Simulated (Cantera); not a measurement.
An adiabatic, constant-pressure homogeneous reactor starts with C₂H₄ : O₂ : N₂ = 1 : 1.76 : 9.88 (molar parts), equivalence ratio 1.7, at 1550 K and 7.90 atm. Integrator tolerance rtol = 1e-08.

Detailed kinetics in Cantera: GRI-Mech 3.0 (53 species, 325 reactions). GRI-Mech 3.0 was tuned for natural gas; its chemistry of ethylene as a main component is partial and can be far from experiment.

**Question.** What does this change do: initial temperature 1550 to 1598 K?

**Answer.** 
| quantity | before | after |
|---|---|---|
| time of steepest temperature rise | 5.65 µs | 4.50 µs |
| temperature at 2.00 s | 2737 K | 2774 K |
| equilibrium temperature | 2737 K | 2774 K |
| x(C₂H₄) at 2.00 s | <1e-12 (gas-phase equilibrium <1e-12) | <1e-12 (gas-phase equilibrium <1e-12) |
| x(O₂) at 2.00 s | 7.20e-5 (gas-phase equilibrium 7.20e-5) | 9.65e-5 (gas-phase equilibrium 9.65e-5) |
| x(N₂O) at 2.00 s | 8.88e-8 (gas-phase equilibrium 8.88e-8) | 1.08e-7 (gas-phase equilibrium 1.08e-7) |
| x(OH) at 2.00 s | 0.00208 (gas-phase equilibrium 0.00208) | 0.00245 (gas-phase equilibrium 0.00245) |
| x(C₂H) at 2.00 s | <1e-12 (gas-phase equilibrium <1e-12) | <1e-12 (gas-phase equilibrium <1e-12) |
| x(NO₂) at 2.00 s | 2.20e-8 (gas-phase equilibrium 2.20e-8) | 3.01e-8 (gas-phase equilibrium 3.01e-8) |
| x(HCO) at 2.00 s | 5.48e-7 (gas-phase equilibrium 5.48e-7) | 5.98e-7 (gas-phase equilibrium 5.98e-7) |

**Question.** What does this change do: initial temperature 1550 to 1425 K?

**Answer.** 
| quantity | before | after |
|---|---|---|
| time of steepest temperature rise | 5.65 µs | 13.7 µs |
| temperature at 2.00 s | 2737 K | 2638 K |
| equilibrium temperature | 2737 K | 2638 K |
| x(C₂H₄) at 2.00 s | <1e-12 (gas-phase equilibrium <1e-12) | <1e-12 (gas-phase equilibrium <1e-12) |
| x(O₂) at 2.00 s | 7.20e-5 (gas-phase equilibrium 7.20e-5) | 3.10e-5 (gas-phase equilibrium 3.10e-5) |
| x(N₂O) at 2.00 s | 8.88e-8 (gas-phase equilibrium 8.88e-8) | 5.00e-8 (gas-phase equilibrium 5.00e-8) |
| x(OH) at 2.00 s | 0.00208 (gas-phase equilibrium 0.00208) | 0.00130 (gas-phase equilibrium 0.00130) |
| x(C₂H) at 2.00 s | <1e-12 (gas-phase equilibrium <1e-12) | <1e-12 (gas-phase equilibrium <1e-12) |
| x(NO₂) at 2.00 s | 2.20e-8 (gas-phase equilibrium 2.20e-8) | 8.91e-9 (gas-phase equilibrium 8.91e-9) |
| x(HCO) at 2.00 s | 5.48e-7 (gas-phase equilibrium 5.48e-7) | 4.28e-7 (gas-phase equilibrium 4.28e-7) |
